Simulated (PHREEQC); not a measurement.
Part of a PHREEQC output (ion-association model, wateq4f.dat) (species under 1e-09 mol/kgw left out):

```
Initial solution 1.

-----------------------------Solution composition------------------------------

	Elements           Molality       Moles

	Cl                4.460e-02   4.460e-02
	Fe(3)             2.200e-03   2.200e-03
	Na                5.200e-04   5.200e-04
	S(6)              2.600e-04   2.600e-04

----------------------------Description of solution----------------------------

                                       pH  =   1.487      Charge balance
                                       pe  =   4.000
                        Activity of water  =   0.999
                 Ionic strength (mol/kgw)  =   4.920e-02
                       Mass of water (kg)  =   1.000e+00
                 Total alkalinity (eq/kg)  =  -4.240e-02
                       Temperature (°C)  =   8.30
                  Electrical balance (eq)  =   1.826e-14
 Percent error, 100*(Cat-|An|)/(Cat+|An|)  =   0.00
                               Iterations  =  20
                                  Total H  = 1.110505e+02
                                  Total O  = 5.550731e+01

----------------------------Distribution of species----------------------------

                                               Log       Log       Log    mole V
   Species          Molality    Activity  Molality  Activity     Gamma  cm³/mol

   H+              3.796e-02   3.255e-02    -1.421    -1.487    -0.067      0.00
   H2O             5.551e+01   9.986e-01     1.744    -0.001     0.000     18.02
Cl            4.460e-02
   Cl-             4.396e-02   3.597e-02    -1.357    -1.444    -0.087     (0)
   FeCl+2          4.815e-04   2.285e-04    -3.317    -3.641    -0.324     (0)
   FeCl2+          7.785e-05   6.433e-05    -4.109    -4.192    -0.083     (0)
   FeCl3           2.288e-07   2.314e-07    -6.641    -6.636     0.005     (0)
Fe(3)         2.200e-03
   Fe+3            1.470e-03   3.686e-04    -2.833    -3.433    -0.601     (0)
   FeCl+2          4.815e-04   2.285e-04    -3.317    -3.641    -0.324     (0)
   FeSO4+          9.851e-05   8.177e-05    -4.006    -4.087    -0.081     (0)
   FeCl2+          7.785e-05   6.433e-05    -4.109    -4.192    -0.083     (0)
   FeOH+2          5.429e-05   2.577e-05    -4.265    -4.589    -0.324     (0)
   FeHSO4+2        1.613e-05   7.523e-06    -4.792    -5.124    -0.331     (0)
   Fe2(OH)2+4      7.850e-07   3.713e-08    -6.105    -7.430    -1.325     (0)
   FeCl3           2.288e-07   2.314e-07    -6.641    -6.636     0.005     (0)
   Fe(OH)2+        1.606e-07   1.338e-07    -6.794    -6.874    -0.079     (0)
   Fe(SO4)2-       6.046e-08   4.996e-08    -7.219    -7.301    -0.083     (0)
Na            5.200e-04
   Na+             5.199e-04   4.307e-04    -3.284    -3.366    -0.082     (0)
   NaSO4-          6.930e-08   5.775e-08    -7.159    -7.238    -0.079     (0)
S(6)          2.600e-04
   FeSO4+          9.851e-05   8.177e-05    -4.006    -4.087    -0.081     (0)
   HSO4-           8.183e-05   6.757e-05    -4.087    -4.170    -0.083     (0)
   SO4-2           6.334e-05   2.993e-05    -4.198    -4.524    -0.326     (0)
   FeHSO4+2        1.613e-05   7.523e-06    -4.792    -5.124    -0.331     (0)
   NaSO4-          6.930e-08   5.775e-08    -7.159    -7.238    -0.079     (0)
   Fe(SO4)2-       6.046e-08   4.996e-08    -7.219    -7.301    -0.083     (0)

------------------------------Saturation indices-------------------------------

  Phase               SI** log IAP   log K(281 K,   1 atm)

  Fe(OH)2.7Cl.3     3.19      0.15   -3.04  Fe(OH)2.7Cl0.3
  Fe(OH)3(a)       -3.86      1.03    4.89  Fe(OH)3
  Goethite          1.40      1.03   -0.37  FeOOH
  H2(g)           -10.97    -14.05   -3.07  H2
  H2O(g)           -1.97     -0.00    1.97  H2O
  Halite           -6.35     -4.81    1.54  NaCl
  Hematite          4.72      2.06   -2.67  Fe2O3
  Jarosite-Na     -10.09    -13.79   -3.71  NaFe3(SO4)2(OH)6
  JarositeH        -8.92    -11.92   -2.99  (H3O)Fe3(SO4)2(OH)6
  Maghemite        -4.33      2.06    6.39  Fe2O3
  Mirabilite       -9.32    -11.26   -1.94  Na2SO4:10H2O
  O2(g)           -67.24    -69.99   -2.75  O2
  Thenardite      -11.10    -11.26   -0.15  Na2SO4

**For a gas, SI = log10(fugacity). Fugacity = pressure * phi / 1 atm.
  For ideal gases, phi = 1.
```

**Question.** What share of the Fe does its main species hold, and what mean charge does dissolved Fe carry?

**Answer.** Fe+3 holds 67 % of the Fe; over all its species the charge per Fe is 2.59.

This is a speciation only: nothing precipitates in the calculation. The solution is supersaturated, for example in Hematite (slow to form), Goethite (slow to form), so a real one may precipitate; this is no full list. Complexes and solids missing from the database can't appear. Away from 25 °C the constants follow the database's enthalpies or fits; those with neither stay at their 25 °C values. Rows of some solids may be left out of the saturation table. The pe isn't typed and stays at its default of 4, so the indices of metals, sulfur and redox gases mean little. Solids whose constants lack an enthalpy keep their 25 °C log K in the table.
